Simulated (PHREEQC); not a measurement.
Make-up at 38 °C: 13 mmol/kgw HF, 0.064 mmol/kgw CsF and 0.46 mmol/kgw H4SiO4. It is in equilibrium with CO2 at log p = -2 (atm). Otherwise closed; pH follows from the charge balance.

Computed with PHREEQC (ion-association model, wateq4f.dat).

Problem. Give the saturation index SI = log(IAP/K) of Chalcedony (SiO2), SiO2(a) (SiO2), Quartz (SiO2), before anything precipitates. Which could form?

Solution. Chalcedony -2.70; SiO2(a) -3.50; Quartz -2.31. All of them are undersaturated. (pH 2.59.)

At this temperature some constants are extrapolated from 25 °C, and those without enthalpy data are left unchanged. SiF6-2 is the database's only silicon fluoride.
